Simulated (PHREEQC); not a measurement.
A made-up water analysis in mg/kgw, 25 °C, pH 3.48, pe 8.7:

```tsv
constituent	mg/kgw
Na	13.5
K	14.3
Ca	80.5
Mg	4.37
Cl	49.3
S(6) as SO4	219
Ni	0.499
F	2.26
```

Cl is adjusted to close the charge balance.
Valence states are taken as typed.

Computed with PHREEQC (ion-association model, wateq4f.dat).

### Question
Give the saturation index SI = log(IAP/K) of Morenosite (NiSO4:7H2O), Fluorite (CaF2), Epsomite (MgSO4:7H2O), Gypsum (CaSO4:2H2O), before anything precipitates. Which could form?

### Answer
Morenosite -5.84; Fluorite -0.60; Epsomite -4.74; Gypsum -1.24. All of them are undersaturated. (pH 3.48.)
